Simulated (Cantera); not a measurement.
Dilute partial oxidation

A perfectly stirred reactor is fed with C2H6 : O2 : N2 = 0.0057 : 0.0057 : 1 (molar parts), at 1.00 bar; it is held at 1225 K, and followed from long to short residence time.

Cantera simulation using GRI-Mech 3.0 (53 species, 325 reactions); the numbers are that mechanism's predictions, not measurements.

| τ (s) | x C2H6 | x O2 | x HCN | x C2H | x CO2 |
|---|---|---|---|---|---|
| 0.68 | 9.09e-5 | 0.000491 | 5.25e-8 | 1.33e-10 | 0.000467 |
| 0.34 | 0.000137 | 0.000682 | 5.37e-8 | 1.77e-10 | 0.000419 |
| 0.17 | 0.000209 | 0.000954 | 4.88e-8 | 2.29e-10 | 0.000369 |
| 0.083 | 0.000331 | 0.00136 | 3.79e-8 | 2.88e-10 | 0.000307 |
| 0.041 | 0.000530 | 0.00191 | 2.46e-8 | 3.39e-10 | 0.000233 |
| 0.020 | 0.000869 | 0.00267 | 1.27e-8 | 3.56e-10 | 0.000149 |
| 0.010 | 0.00142 | 0.00356 | 5.14e-9 | 2.98e-10 | 7.57e-5 |
| 0.0050 | 0.00233 | 0.00448 | 1.43e-9 | 1.62e-10 | 2.58e-5 |
| 0.0025 | 0.00359 | 0.00516 | 2.61e-10 | 4.42e-11 | 5.46e-6 |
x: mole fraction; the columns are a selection and need not sum to one.
